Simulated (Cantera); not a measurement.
A Cantera script and what it prints.

```python
import numpy as np
import cantera as ct

gas_names = """
    C CN CO CO2 C2 CCN CNC C2N2 C2O C3 C3O2 C4 C4N2 C5 N NCO NO NO2 NO3 N2 N2O O O2 O3 Si SiC SiC2 SiN
    SiO SiO2 Si2 Si2C Si2N Si3
""".split()
cond_names = """
    C(gr) Si(cr) Si(L) SiC(b) SiO2(Lqz) SiO2(hqz) SiO2(L) Si2N2O(s) Si3N4(a)
""".split()


# ... load() reads the species with a 1 bar reference pressure and builds the phases ...
atoms = {
    'Si': {'Si': 1},
    'CO2': {'C': 1, 'O': 2},
    'N2': {'N': 2},
}
top_T = {'C(gr)': 4500, 'SiC(b)': 3050, 'Si2N2O(s)': 2100, 'Si3N4(a)': 2400}  # K; cautious upper limits of use, not melting points


# ... equilibrate(T, P, feed) seeds the gas with the atoms and calls Mixture.equilibrate('TP', solver="vcs", rtol=1e-11, max_steps=5000) ...
results = []
P = 0.21  # Pa
for T in [973, 1023, 1073, 1123, 1173, 1223, 1273, 1323, 1373, 1423, 1473, 1523]:
    for m in [69, 110, 150, 190, 230, 260, 300, 340, 380, 420, 460, 500, 540]:
        feed = {'Si': 1, 'CO2': 0.054, 'N2': m}  # mol
        mix = equilibrate(T, P, feed)
        results.append((T, P, feed, dict(zip(mix.species_names, mix.species_moles))))

for T, P, feed, n in results:
    print(f"{T:7g} {feed['N2']:10.4g}  " + (" + ".join(c for c in cond_names if n.get(c, 0) > 1e-12) or "gas only"))
```

It prints:

```
    973         69  C(gr) + Si2N2O(s) + Si3N4(a)
    973        110  C(gr) + Si2N2O(s) + Si3N4(a)
    973        150  C(gr) + Si2N2O(s) + Si3N4(a)
    973        190  C(gr) + Si2N2O(s) + Si3N4(a)
    973        230  C(gr) + Si2N2O(s) + Si3N4(a)
    973        260  C(gr) + Si2N2O(s) + Si3N4(a)
    973        300  C(gr) + Si2N2O(s) + Si3N4(a)
    973        340  C(gr) + Si2N2O(s) + Si3N4(a)
    973        380  C(gr) + Si2N2O(s) + Si3N4(a)
    973        420  C(gr) + Si2N2O(s) + Si3N4(a)
    973        460  C(gr) + Si2N2O(s) + Si3N4(a)
    973        500  C(gr) + Si2N2O(s) + Si3N4(a)
    973        540  C(gr) + Si2N2O(s) + Si3N4(a)
   1023         69  SiC(b) + Si2N2O(s) + Si3N4(a)
   1023        110  SiC(b) + Si2N2O(s) + Si3N4(a)
   1023        150  SiC(b) + Si2N2O(s) + Si3N4(a)
   1023        190  SiC(b) + Si2N2O(s) + Si3N4(a)
   1023        230  SiC(b) + Si2N2O(s) + Si3N4(a)
   1023        260  SiC(b) + Si2N2O(s) + Si3N4(a)
   1023        300  SiC(b) + Si2N2O(s) + Si3N4(a)
   1023        340  SiC(b) + Si2N2O(s) + Si3N4(a)
   1023        380  SiC(b) + Si2N2O(s) + Si3N4(a)
   1023        420  SiC(b) + Si2N2O(s) + Si3N4(a)
   1023        460  SiC(b) + Si2N2O(s) + Si3N4(a)
   1023        500  SiC(b) + Si2N2O(s) + Si3N4(a)
   1023        540  SiC(b) + Si2N2O(s) + Si3N4(a)
   1073         69  SiC(b) + Si2N2O(s) + Si3N4(a)
   1073        110  SiC(b) + Si2N2O(s) + Si3N4(a)
   1073        150  SiC(b) + Si2N2O(s) + Si3N4(a)
   1073        190  SiC(b) + Si2N2O(s) + Si3N4(a)
   1073        230  SiC(b) + Si2N2O(s) + Si3N4(a)
   1073        260  SiC(b) + Si2N2O(s) + Si3N4(a)
   1073        300  SiC(b) + Si2N2O(s) + Si3N4(a)
   1073        340  SiC(b) + Si2N2O(s) + Si3N4(a)
   1073        380  SiC(b) + Si2N2O(s) + Si3N4(a)
   1073        420  SiC(b) + Si2N2O(s) + Si3N4(a)
   1073        460  SiC(b) + Si2N2O(s) + Si3N4(a)
   1073        500  SiC(b) + Si2N2O(s) + Si3N4(a)
   1073        540  SiC(b) + Si2N2O(s) + Si3N4(a)
   1123         69  SiC(b) + Si2N2O(s) + Si3N4(a)
   1123        110  SiC(b) + Si2N2O(s) + Si3N4(a)
   1123        150  SiC(b) + Si2N2O(s) + Si3N4(a)
   1123        190  SiC(b) + Si2N2O(s) + Si3N4(a)
   1123        230  SiC(b) + Si2N2O(s) + Si3N4(a)
   1123        260  SiC(b) + Si2N2O(s) + Si3N4(a)
   1123        300  SiC(b) + Si2N2O(s) + Si3N4(a)
   1123        340  SiC(b) + Si2N2O(s) + Si3N4(a)
   1123        380  SiC(b) + Si2N2O(s) + Si3N4(a)
   1123        420  SiC(b) + Si2N2O(s) + Si3N4(a)
   1123        460  SiC(b) + Si2N2O(s) + Si3N4(a)
   1123        500  SiC(b) + Si2N2O(s) + Si3N4(a)
   1123        540  SiC(b) + Si2N2O(s) + Si3N4(a)
   1173         69  SiC(b) + Si2N2O(s) + Si3N4(a)
   1173        110  SiC(b) + Si2N2O(s) + Si3N4(a)
   1173        150  SiC(b) + Si2N2O(s) + Si3N4(a)
   1173        190  SiC(b) + Si2N2O(s) + Si3N4(a)
   1173        230  SiC(b) + Si2N2O(s) + Si3N4(a)
   1173        260  SiC(b) + Si2N2O(s) + Si3N4(a)
   1173        300  SiC(b) + Si2N2O(s) + Si3N4(a)
   1173        340  SiC(b) + Si2N2O(s) + Si3N4(a)
   1173        380  SiC(b) + Si2N2O(s) + Si3N4(a)
   1173        420  SiC(b) + Si2N2O(s) + Si3N4(a)
   1173        460  SiC(b) + Si2N2O(s) + Si3N4(a)
   1173        500  SiC(b) + Si2N2O(s) + Si3N4(a)
   1173        540  SiC(b) + Si2N2O(s) + Si3N4(a)
   1223         69  SiC(b) + Si2N2O(s) + Si3N4(a)
   1223        110  SiC(b) + Si2N2O(s) + Si3N4(a)
   1223        150  SiC(b) + Si2N2O(s) + Si3N4(a)
   1223        190  SiC(b) + Si2N2O(s) + Si3N4(a)
   1223        230  SiC(b) + Si2N2O(s) + Si3N4(a)
   1223        260  SiC(b) + Si2N2O(s) + Si3N4(a)
   1223        300  SiC(b) + Si2N2O(s) + Si3N4(a)
   1223        340  SiC(b) + Si2N2O(s) + Si3N4(a)
   1223        380  SiC(b) + Si2N2O(s) + Si3N4(a)
   1223        420  SiC(b) + Si2N2O(s) + Si3N4(a)
   1223        460  SiC(b) + Si2N2O(s) + Si3N4(a)
   1223        500  SiC(b) + Si2N2O(s) + Si3N4(a)
   1223        540  SiC(b) + Si2N2O(s) + Si3N4(a)
   1273         69  SiC(b) + Si2N2O(s) + Si3N4(a)
   1273        110  SiC(b) + Si2N2O(s) + Si3N4(a)
   1273        150  SiC(b) + Si2N2O(s) + Si3N4(a)
   1273        190  SiC(b) + Si2N2O(s) + Si3N4(a)
   1273        230  SiC(b) + Si2N2O(s) + Si3N4(a)
   1273        260  SiC(b) + Si2N2O(s) + Si3N4(a)
   1273        300  SiC(b) + Si2N2O(s) + Si3N4(a)
   1273        340  SiC(b) + Si3N4(a)
   1273        380  SiC(b) + Si3N4(a)
   1273        420  SiC(b) + Si3N4(a)
   1273        460  SiC(b) + Si3N4(a)
   1273        500  SiC(b) + Si3N4(a)
   1273        540  SiC(b) + Si3N4(a)
   1323         69  SiC(b) + Si3N4(a)
   1323        110  SiC(b) + Si3N4(a)
   1323        150  SiC(b) + Si3N4(a)
   1323        190  SiC(b) + Si3N4(a)
   1323        230  SiC(b) + Si3N4(a)
   1323        260  SiC(b) + Si3N4(a)
   1323        300  SiC(b) + Si3N4(a)
   1323        340  SiC(b) + Si3N4(a)
   1323        380  SiC(b) + Si3N4(a)
   1323        420  SiC(b) + Si3N4(a)
   1323        460  SiC(b) + Si3N4(a)
   1323        500  SiC(b) + Si3N4(a)
   1323        540  SiC(b) + Si3N4(a)
   1373         69  Si(cr) + SiC(b)
   1373        110  Si(cr) + SiC(b)
   1373        150  Si(cr) + SiC(b)
   1373        190  Si(cr) + SiC(b)
   1373        230  Si(cr) + SiC(b)
   1373        260  Si(cr) + SiC(b)
   1373        300  Si(cr) + SiC(b)
   1373        340  Si(cr) + SiC(b)
   1373        380  Si(cr) + SiC(b)
   1373        420  Si(cr) + SiC(b)
   1373        460  Si(cr) + SiC(b)
   1373        500  Si(cr) + SiC(b)
   1373        540  Si(cr) + SiC(b)
   1423         69  Si(cr) + SiC(b)
   1423        110  Si(cr) + SiC(b)
   1423        150  Si(cr) + SiC(b)
   1423        190  Si(cr) + SiC(b)
   1423        230  Si(cr) + SiC(b)
   1423        260  Si(cr) + SiC(b)
   1423        300  Si(cr) + SiC(b)
   1423        340  Si(cr) + SiC(b)
   1423        380  Si(cr) + SiC(b)
   1423        420  Si(cr) + SiC(b)
   1423        460  Si(cr) + SiC(b)
   1423        500  Si(cr) + SiC(b)
   1423        540  Si(cr) + SiC(b)
   1473         69  Si(cr) + SiC(b)
   1473        110  Si(cr) + SiC(b)
   1473        150  Si(cr) + SiC(b)
   1473        190  Si(cr) + SiC(b)
   1473        230  Si(cr) + SiC(b)
   1473        260  Si(cr) + SiC(b)
   1473        300  Si(cr) + SiC(b)
   1473        340  SiC(b)
   1473        380  SiC(b)
   1473        420  SiC(b)
   1473        460  SiC(b)
   1473        500  SiC(b)
   1473        540  SiC(b)
   1523         69  Si(cr) + SiC(b)
   1523        110  SiC(b)
   1523        150  SiC(b)
   1523        190  SiC(b)
   1523        230  SiC(b)
   1523        260  SiC(b)
   1523        300  SiC(b)
   1523        340  SiC(b)
   1523        380  SiC(b)
   1523        420  SiC(b)
   1523        460  SiC(b)
   1523        500  SiC(b)
   1523        540  SiC(b)
```

Equilibrium computed with Cantera from the NASA thermochemical tables; the gas is ideal and each condensed phase is pure. N2 is the only nitrogen source here; it is nearly inert below about 1500 K, so the nitride shown seldom forms there in practice. Mutual solubility and eutectic melting of coexisting phases are not modelled.
